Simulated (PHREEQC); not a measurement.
Part of a PHREEQC output (ion-association model, phreeqc.dat) (species under 1e-09 mol/kgw left out):

```
Initial solution 1.

-----------------------------Solution composition------------------------------

	Elements           Molality       Moles

	Br                1.300e-03   1.300e-03
	C(4)              4.400e-04   4.400e-04
	Na                1.740e-03   1.740e-03
	Si                4.500e-04   4.500e-04

----------------------------Description of solution----------------------------

                                       pH  =   8.187      Charge balance
                                       pe  =   4.000
    Specific Conductance (µS/cm,   8°C)  = 127
                        Density (g/cm³)  =   1.00001
                               Volume (L)  =   1.00021
                        Activity of water  =   1.000
                 Ionic strength (mol/kgw)  =   1.742e-03
                       Mass of water (kg)  =   1.000e+00
                 Total alkalinity (eq/kg)  =   4.400e-04
                       Total CO2 (mol/kg)  =   4.400e-04
                       Temperature (°C)  =   7.90
                  Electrical balance (eq)  =  -1.002e-12
 Percent error, 100*(Cat-|An|)/(Cat+|An|)  =  -0.00
                               Iterations  =   5
                                  Total H  = 1.110147e+02
                                  Total O  = 5.550933e+01

----------------------------Distribution of species----------------------------

                                               Log       Log       Log    mole V
   Species          Molality    Activity  Molality  Activity     Gamma  cm³/mol

   OH-             3.923e-07   3.749e-07    -6.406    -6.426    -0.020     -5.20
   H+              6.779e-09   6.497e-09    -8.169    -8.187    -0.018      0.00
   H2O             5.551e+01   9.999e-01     1.744    -0.000     0.000     18.02
Br            1.300e-03
   Br-             1.300e-03   1.242e-03    -2.886    -2.906    -0.020     23.38
C(4)          4.400e-04
   HCO3-           4.291e-04   4.105e-04    -3.367    -3.387    -0.019     22.85
   CO2             8.135e-06   8.138e-06    -5.090    -5.089     0.000     33.54
   CO3-2           2.306e-06   1.930e-06    -5.637    -5.714    -0.077     -7.82
   NaHCO3          4.253e-07   4.254e-07    -6.371    -6.371     0.000      1.80
   NaCO3-          2.505e-08   2.394e-08    -7.601    -7.621    -0.020     -3.44
Na            1.740e-03
   Na+             1.740e-03   1.663e-03    -2.760    -2.779    -0.019     -2.66
   NaHCO3          4.253e-07   4.254e-07    -6.371    -6.371     0.000      1.80
   NaCO3-          2.505e-08   2.394e-08    -7.601    -7.621    -0.020     -3.44
Si            4.500e-04
   H4SiO4          4.446e-04   4.448e-04    -3.352    -3.352     0.000     53.96
   H3SiO4-         5.419e-06   5.179e-06    -5.266    -5.286    -0.020     27.26

------------------------------Saturation indices-------------------------------

  Phase               SI** log IAP   log K(281 K,   1 atm)

  Chalcedony        0.41     -3.35   -3.76  SiO2
  CO2(g)           -3.85     -5.09   -1.24  CO2
  H2(g)           -24.40    -27.45   -3.05  H2
  H2O(g)           -1.97     -0.00    1.97  H2O
  O2(g)           -40.60    -43.34   -2.74  O2
  Quartz            0.90     -3.35   -4.25  SiO2
  SiO2(a)          -0.49     -3.35   -2.86  SiO2

**For a gas, SI = log10(fugacity). Fugacity = pressure * phi / 1 atm.
  For ideal gases, phi = 1.
```

**Question.** What share of the C does its main species hold, and what mean charge does dissolved C carry?

**Answer.** HCO3- holds 98 % of the C; over all its species the charge per C is -0.99.

No solid was allowed to form. The solution is supersaturated, for example in Quartz (slow to form), Chalcedony (slow to form), so a real one may precipitate; this is no full list. Away from 25 °C the constants follow the database's enthalpies or fits; those with neither stay at their 25 °C values. Rows of some solids may be left out of the saturation table. The pe isn't typed and stays at its default of 4, so the indices of metals, sulfur and redox gases mean little. Solids whose constants lack an enthalpy keep their 25 °C log K in the table.
